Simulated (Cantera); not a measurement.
Cantera run:

```python
import numpy as np
import cantera as ct

gas_names = """
    NO N NO2 O
""".split()
cond_names = """
    Zr(a) Zr(b) Zr(L) ZrO2(a) ZrO2(b) ZrO2(L) ZrN(s) ZrN(L)
""".split()


# ... load() reads the species with a 1 bar reference pressure and builds the phases ...
species = {s.name: s for s in load("nasa_gas.yaml", gas_names) + load("nasa_condensed.yaml", cond_names)}
# Each term lists the table entries of one substance; the one whose range holds T is used.
reactions = {
    'Zr + 2 NO(g) = 2 N(g) + ZrO2':
        [(-1, ['Zr(a)', 'Zr(b)', 'Zr(L)']), (-2, ['NO']), (2, ['N']), (1, ['ZrO2(a)', 'ZrO2(b)', 'ZrO2(L)'])],
    'ZrO2 + 2 NO(g) = 2 NO2(g) + Zr':
        [(-1, ['ZrO2(a)', 'ZrO2(b)', 'ZrO2(L)']), (-2, ['NO']), (2, ['NO2']), (1, ['Zr(a)', 'Zr(b)', 'Zr(L)'])],
    'O(g) + ZrN = NO(g) + Zr':
        [(-1, ['O']), (-1, ['ZrN(s)', 'ZrN(L)']), (1, ['NO']), (1, ['Zr(a)', 'Zr(b)', 'Zr(L)'])],
}


def pick(names, T):
    return next(species[n] for n in names if species[n].thermo.min_temp <= T <= species[n].thermo.max_temp)


results = []
for label, terms in reactions.items():
    print(label)
    print("     T/K   dH/kJ  dS/(J/K)   dG/kJ   log10 K")
    for T in [300, 2475, 2525, 2575, 2625, 2675, 2725, 2775, 2825, 2875, 2925, 2975]:
        used = [(nu, pick(names, T)) for nu, names in terms]
        dH = sum(nu * s.thermo.h(T) for nu, s in used) / 1e6
        dS = sum(nu * s.thermo.s(T) for nu, s in used) / 1e3
        dG = dH - T * dS / 1e3
        logK = -dG * 1e6 / (ct.gas_constant * T * np.log(10))
        results.append((label, T, dH, dS, dG, logK, [s.name for _, s in used]))
        print(f"{T:8g} {dH:8.1f} {dS:8.1f} {dG:8.1f} {logK:8.2f}")
```

Output:

```
Zr + 2 NO(g) = 2 N(g) + ZrO2
     T/K   dH/kJ  dS/(J/K)   dG/kJ   log10 K
     300   -334.6   -103.3   -303.6    52.87
    2475   -322.9    -76.9   -132.5     2.80
    2525   -322.9    -76.9   -128.7     2.66
    2575   -322.9    -76.9   -124.8     2.53
    2625   -323.0    -77.0   -121.0     2.41
    2675   -323.0    -77.0   -117.1     2.29
    2725   -323.0    -77.0   -113.3     2.17
    2775   -323.0    -77.0   -109.4     2.06
    2825   -323.1    -77.0   -105.6     1.95
    2875   -323.1    -77.0   -101.7     1.85
    2925   -323.1    -77.0    -97.9     1.75
    2975   -235.8    -47.4    -94.7     1.66
ZrO2 + 2 NO(g) = 2 NO2(g) + Zr
     T/K   dH/kJ  dS/(J/K)   dG/kJ   log10 K
     300    983.3     47.2    969.1  -168.73
    2475    994.0     39.2    897.0   -18.93
    2525    994.6     39.4    895.0   -18.52
    2575    995.2     39.7    893.0   -18.12
    2625    995.9     39.9    891.1   -17.73
    2675    996.5     40.2    889.1   -17.36
    2725    997.2     40.4    887.0   -17.00
    2775    997.8     40.7    885.0   -16.66
    2825    998.5     40.9    883.0   -16.33
    2875    999.2     41.1    880.9   -16.00
    2925    999.9     41.4    878.9   -15.69
    2975    913.2     12.0    877.5   -15.41
O(g) + ZrN = NO(g) + Zr
     T/K   dH/kJ  dS/(J/K)   dG/kJ   log10 K
     300    207.3     49.6    192.5   -33.51
    2475    211.4     41.9    107.6    -2.27
    2525    211.1     41.8    105.5    -2.18
    2575    210.8     41.7    103.5    -2.10
    2625    210.5     41.6    101.4    -2.02
    2675    210.1     41.4     99.3    -1.94
    2725    209.8     41.3     97.2    -1.86
    2775    209.4     41.2     95.2    -1.79
    2825    209.0     41.0     93.1    -1.72
    2875    208.6     40.9     91.1    -1.65
    2925    208.2     40.8     89.0    -1.59
    2975    207.8     40.6     87.0    -1.53
```

Standard-state values (1 bar) from the NASA 1993 polynomials, evaluated with Cantera. ZrN: taken at fixed stoichiometry. Condensed species are held in their standard states even where they would react or evaporate.
